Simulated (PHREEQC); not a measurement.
Part of a PHREEQC output (Pitzer model, pitzer.dat) (species under 1e-09 mol/kgw left out):

```
Initial solution 1.

-----------------------------Solution composition------------------------------

	Elements           Molality       Moles

	C(4)              5.400e-04   5.400e-04
	Na                1.080e-03   1.080e-03

----------------------------Description of solution----------------------------

                                       pH  =  10.364      Charge balance
                                       pe  =   4.000
    Specific Conductance (µS/cm,  25°C)  = 149
                        Density (g/cm³)  =   0.99710
                               Volume (L)  =   1.00297
                        Activity of water  =   1.000
                 Ionic strength (mol/kgw)  =   1.376e-03
                       Mass of water (kg)  =   1.000e+00
                 Total alkalinity (eq/kg)  =   1.080e-03
                       Total CO2 (mol/kg)  =   5.400e-04
                       Temperature (°C)  =  25.00
                  Electrical balance (eq)  =  -1.755e-14
 Percent error, 100*(Cat-|An|)/(Cat+|An|)  =  -0.00
                               Iterations  =  12
                         Gamma iterations  =   3
                      Osmotic coefficient  =   0.98129
                         Density of water  =   0.99704
                                  Total H  = 1.110129e+02
                                  Total O  = 5.550808e+01

----------------------------Distribution of species----------------------------

                                                    MacInnes  MacInnes
                                MacInnes       Log       Log       Log    mole V
   Species          Molality    Activity  Molality  Activity     Gamma  cm³/mol

   OH-             2.439e-04   2.340e-04    -3.613    -3.631    -0.018     -4.10
   H2O             5.551e+01   1.000e+00     1.744    -0.000     0.000     18.07
C(4)          5.400e-04
   CO3-2           2.961e-04   2.508e-04    -3.529    -3.601    -0.072     -3.73
   HCO3-           2.439e-04   2.369e-04    -3.613    -3.625    -0.013     24.75
   CO2             2.249e-08   2.249e-08    -7.648    -7.648     0.000     34.43
Na            1.080e-03
   Na+             1.080e-03   1.038e-03    -2.967    -2.984    -0.017     -1.47

------------------------------Saturation indices-------------------------------

  Phase               SI** log IAP   log K(298 K,   1 atm)

  CO2(g)           -6.18     -7.65   -1.47  CO2
  H2O(g)           -1.50     -0.00    1.50  H2O
  Nahcolite        -6.21    -16.95  -10.74  NaHCO3
  Natron           -8.74     -9.57   -0.82  Na2CO3:10H2O
  Trona           -15.13    -26.52  -11.38  Na3H(CO3)2:2H2O

**For a gas, SI = log10(fugacity). Fugacity = pressure * phi / 1 atm.
  For ideal gases, phi = 1.
```

Q: What share of the C does its main species hold, and what mean charge does dissolved C carry?

A: CO3-2 holds 55 % of the C; over all its species the charge per C is -1.55.

No solid was allowed to form. Complexes and solids missing from the database can't appear. Rows of some solids may be left out of the saturation table. The pe isn't typed and stays at its default of 4, so the indices of metals, sulfur and redox gases mean little.
